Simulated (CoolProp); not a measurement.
R1234ze(E) at 377.6 K and 1.77 MPa flows at 0.064 m/s in a round tube of 20 mm bore and 45 µm roughness, fully developed (64/Re and Nu = 3.66 if laminar; Colebrook and Gnielinski if turbulent). Each further row changes one setting.

Computed with CoolProp (reference Helmholtz-energy equation of state, Thol 2016).

```csv
case,Reynolds number,Darcy friction factor,pressure drop (Pa/m),heat-transfer coefficient (W/(m² K)),mass flow (kg/h)
as stated,6410,0.0376,0.312,26.1,5.87
velocity 0.128 m/s,12800,0.0326,1.08,49.2,11.7
diameter 40 mm,12800,0.0308,0.128,23.2,23.5
```

Viscosity comes from a separate model (Bell 2016), an estimate that may be off by 10 % or more. Thermal conductivity comes from a separate model (Perkins 2011).
